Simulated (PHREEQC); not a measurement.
Part of a PHREEQC output (ion-association model, phreeqc.dat) (species under 1e-09 mol/kgw left out):

```
Initial solution 1.

-----------------------------Solution composition------------------------------

	Elements           Molality       Moles

	Cl                1.300e-03   1.300e-03
	F                 5.250e-03   5.250e-03
	N(-3)             7.500e-05   7.500e-05

----------------------------Description of solution----------------------------

                                       pH  =   2.632      Charge balance
                                       pe  =   4.000
    Specific Conductance (µS/cm,  25°C)  = 990
                        Density (g/cm³)  =   0.99712
                               Volume (L)  =   1.00304
                        Activity of water  =   1.000
                 Ionic strength (mol/kgw)  =   2.530e-03
                       Mass of water (kg)  =   1.000e+00
                 Total alkalinity (eq/kg)  =  -6.475e-03
                       Temperature (°C)  =  25.00
                  Electrical balance (eq)  =  -2.447e-15
 Percent error, 100*(Cat-|An|)/(Cat+|An|)  =  -0.00
                               Iterations  =   7
                                  Total H  = 1.110192e+02
                                  Total O  = 5.550622e+01

----------------------------Distribution of species----------------------------

                                               Log       Log       Log    mole V
   Species          Molality    Activity  Molality  Activity     Gamma  cm³/mol

   H+              2.455e-03   2.332e-03    -2.610    -2.632    -0.022      0.00
   H2O             5.551e+01   9.998e-01     1.744    -0.000     0.000     18.07
Cl            1.300e-03
   Cl-             1.300e-03   1.230e-03    -2.886    -2.910    -0.024     18.09
F             5.250e-03
   HF              4.002e-03   4.004e-03    -2.398    -2.397     0.000     12.50
   F-              1.211e-03   1.145e-03    -2.917    -2.941    -0.024     -1.30
   HF2-            1.860e-05   1.759e-05    -4.731    -4.755    -0.024     22.08
N(-3)         7.500e-05
   NH4+            7.500e-05   7.086e-05    -4.125    -4.150    -0.025     17.98

------------------------------Saturation indices-------------------------------

  Phase               SI** log IAP   log K(298 K,   1 atm)

  H2(g)           -13.31    -16.41   -3.10  H2
  H2O(g)           -1.50     -0.00    1.50  H2O
  NH3(g)          -12.56    -10.76    1.80  NH3
  O2(g)           -56.66    -59.55   -2.89  O2

**For a gas, SI = log10(fugacity). Fugacity = pressure * phi / 1 atm.
  For ideal gases, phi = 1.
```

Task: What share of the F does its main species hold, and what mean charge does dissolved F carry?

Result: HF holds 76 % of the F; over all its species the charge per F is -0.23.

Precipitation was switched off in this run. Complexes and solids missing from the database can't appear. Rows of some solids may be left out of the saturation table. The pe isn't typed and stays at its default of 4, so the indices of metals, sulfur and redox gases mean little.
